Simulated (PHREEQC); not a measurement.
PHREEQC input (ion-association model, phreeqc.dat):

```
SOLUTION 1
  temp 20
  units mmol/kgw
  pH 7 charge
  S(6) 9.4
  Cu(2) 9.4
  Cl 0.07
  B 1
END
```

Output (species under 1e-10 mol/kgw left out):

```
Initial solution 1.

-----------------------------Solution composition------------------------------

	Elements           Molality       Moles

	B                 1.000e-03   1.000e-03
	Cl                7.000e-05   7.000e-05
	Cu(2)             9.400e-03   9.400e-03
	S(6)              9.400e-03   9.400e-03

----------------------------Description of solution----------------------------

                                       pH  =   4.324      Charge balance
                                       pe  =   4.000
    Specific Conductance (µS/cm,  20°C)  = 1320
                        Density (g/cm³)  =   0.99977
                               Volume (L)  =   1.00179
                        Activity of water  =   1.000
                 Ionic strength (mol/kgw)  =   2.685e-02
                       Mass of water (kg)  =   1.000e+00
                 Total alkalinity (eq/kg)  =  -7.000e-05
                       Temperature (°C)  =  20.00
                  Electrical balance (eq)  =   1.900e-12
 Percent error, 100*(Cat-|An|)/(Cat+|An|)  =   0.00
                               Iterations  =   9
                                  Total H  = 1.110155e+02
                                  Total O  = 5.554682e+01

----------------------------Distribution of species----------------------------

                                               Log       Log       Log    mole V
   Species          Molality    Activity  Molality  Activity     Gamma  cm³/mol

   H+              5.395e-05   4.743e-05    -4.268    -4.324    -0.056      0.00
   OH-             1.694e-10   1.443e-10    -9.771    -9.841    -0.070     -4.18
   H2O             5.551e+01   9.997e-01     1.744    -0.000     0.000     18.05
B             1.000e-03
   H3BO3           1.000e-03   1.006e-03    -3.000    -2.997     0.003     38.83
   H2BO3-          1.298e-08   1.112e-08    -7.887    -7.954    -0.067     (0)
Cl            7.000e-05
   Cl-             6.945e-05   5.926e-05    -4.158    -4.227    -0.069     18.03
   CuCl+           5.476e-07   4.680e-07    -6.262    -6.330    -0.068      2.15
Cu(2)         9.400e-03
   Cu+2            6.703e-03   3.763e-03    -2.174    -2.424    -0.251    -26.22
   CuSO4           2.695e-03   2.711e-03    -2.570    -2.567     0.003     12.42
   CuOH+           9.280e-07   7.931e-07    -6.032    -6.101    -0.068     (0)
   CuCl+           5.476e-07   4.680e-07    -6.262    -6.330    -0.068      2.15
   Cu2(OH)2+2      3.083e-07   1.661e-07    -6.511    -6.780    -0.269     (0)
   Cu(OH)2         3.471e-08   3.492e-08    -7.460    -7.457     0.003     (0)
S(6)          9.400e-03
   SO4-2           6.688e-03   3.655e-03    -2.175    -2.437    -0.262     14.27
   CuSO4           2.695e-03   2.711e-03    -2.570    -2.567     0.003     12.42
   HSO4-           1.768e-05   1.515e-05    -4.753    -4.820    -0.067     40.02

------------------------------Saturation indices-------------------------------

  Phase               SI** log IAP   log K(293 K,   1 atm)

  H2(g)           -16.69    -19.78   -3.09  H2
  H2O(g)           -1.63     -0.00    1.63  H2O
  O2(g)           -51.62    -54.47   -2.85  O2

**For a gas, SI = log10(fugacity). Fugacity = pressure * phi / 1 atm.
  For ideal gases, phi = 1.
```

Precipitation was switched off in this run. Complexes and solids missing from the database can't appear. Rows of some solids may be left out of the saturation table. The pe isn't typed and stays at its default of 4, so the indices of metals, sulfur and redox gases mean little.
